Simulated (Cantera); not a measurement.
A freely propagating, adiabatic, planar premixed flame of 5.24 % C2H6, 19.9 % O2, 74.9 % N2, equivalence ratio 0.92, unburnt at 600 K and 128 Torr; multicomponent+Soret transport, grid criteria slope 0.08 and curve 0.16, no radiation.

Cantera simulation using GRI-Mech 3.0 (53 species, 325 reactions); the numbers are that mechanism's predictions, not measurements. Burning velocities carry a grid error of a few per cent, more on coarse grids.

**Question.** Predict: laminar burning velocity; thermal thickness; peak x(CO); peak x(O); peak x(H2O2).

**Answer.** 
| Property | Result |
|---|---|
| laminar burning velocity | 166 cm/s |
| thermal thickness | 1.48 mm |
| peak x(CO) | 0.0637 |
| peak x(O) | 0.00894 |
| peak x(H2O2) | 2.07e-5 |
